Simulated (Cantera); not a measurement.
A perfectly stirred reactor is fed with C2H6 : O2 : N2 = 0.0033 : 0.0054 : 1 (molar parts), equivalence ratio 2.1, at 12.0 bar; it is held at 1275 K, and followed from long to short residence time.

Model: GRI-Mech 3.0 (53 species, 325 reactions), integrated in Cantera. The pressure lies above the range GRI-Mech 3.0 was tuned for (to about 10 atm).

**Question.** What does this change do: pressure from 12.0 bar to 5.00 bar?

**Answer.** 
```json
[
 {"quantity": "x(C2H6) at τ = 2.00 s", "before": "1.69e-5", "after": "1.70e-5"},
 {"quantity": "x(O2) at τ = 2.00 s", "before": "0.000119", "after": "0.000175"},
 {"quantity": "x(HCO) at τ = 2.00 s", "before": "8.21e-11", "after": "1.31e-10"},
 {"quantity": "x(NO) at τ = 2.00 s", "before": "3.68e-10", "after": "1.09e-9"},
 {"quantity": "x(CH3) at τ = 2.00 s", "before": "7.02e-7", "after": "1.23e-6"},
 {"quantity": "x(C2H6) at τ = 77.0 ms", "before": "7.85e-5", "after": "8.34e-5"},
 {"quantity": "x(O2) at τ = 77.0 ms", "before": "0.000511", "after": "0.000735"},
 {"quantity": "x(HCO) at τ = 77.0 ms", "before": "1.45e-9", "after": "2.71e-9"},
 {"quantity": "x(NO) at τ = 77.0 ms", "before": "1.91e-9", "after": "5.69e-9"},
 {"quantity": "x(CH3) at τ = 77.0 ms", "before": "2.40e-6", "after": "4.58e-6"}
]
```

**Question.** What does this change do: temperature 1275 to 1525 K?

**Answer.** 
| quantity | before | after |
|---|---|---|
| x(C2H6) at τ = 2.00 s | 1.69e-5 | 2.22e-6 |
| x(O2) at τ = 2.00 s | 0.000119 | 5.47e-5 |
| x(HCO) at τ = 2.00 s | 8.21e-11 | 3.91e-11 |
| x(NO) at τ = 2.00 s | 3.68e-10 | 1.94e-8 |
| x(CH3) at τ = 2.00 s | 7.02e-7 | 3.31e-6 |
| x(C2H6) at τ = 77.0 ms | 7.85e-5 | 1.84e-5 |
| x(O2) at τ = 77.0 ms | 0.000511 | 0.000335 |
| x(HCO) at τ = 77.0 ms | 1.45e-9 | 4.06e-10 |
| x(NO) at τ = 77.0 ms | 1.91e-9 | 3.93e-8 |
| x(CH3) at τ = 77.0 ms | 2.40e-6 | 9.20e-6 |
